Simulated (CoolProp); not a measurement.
1-butene at 158.6 K and 16 MPa is throttled through a valve to 0.906 MPa with no heat exchange. Each further row changes one setting.

Model: reference Helmholtz-energy equation of state, Lemmon 2005, in CoolProp. It is a short technical equation, of lower accuracy than the large ones.

| case | temperature change (K) | final density (kg/m³) |
|---|---|---|
| as stated | +8.3 | 733 |
| outlet pressure 0.272 MPa | +8.7 | 733 |
| outlet pressure 1.18 MPa | +8.2 | 734 |
